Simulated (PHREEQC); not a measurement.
Predominance of Cd at 25 °C: total Cd 2e-06 mol/kgw, in an inert sodium salt; pH is set by adding NaOH or an inert acid, and the ionic strength runs from 0.0010 to 0.53 mol/kgw over the map. No CO2 enters from the air. The second axis is log10 of total C(4) in mol/kgw; Cd is present as Cd, under 0.21 atm of O2. The run lets Cd(OH)2, Otavite precipitate or redissolve, and no other solid.  Each point names the form that holds most of the Cd.

Equilibrium calculation in PHREEQC: ion-association model, wateq4f.dat.

```
log total C(4) | pH from 1 to 13 in steps of 1
    -1 | 1111112222233
 -1.42 | 1111112222233
 -1.83 | 1111112222233
 -2.25 | 1111112222233
 -2.67 | 1111111222233
 -3.08 | 1111111222233
  -3.5 | 1111111222233
 -3.92 | 1111111122333
 -4.33 | 1111111122333
 -4.75 | 1111111112333
 -5.17 | 1111111112333
 -5.58 | 1111111113333
    -6 | 1111111113333
```

Key: 1 = Cd+2, 2 = Otavite (solid), 3 = Cd(OH)2 (solid).

Phases and species missing from the database can't appear, and slow reactions may keep a real system off this map.
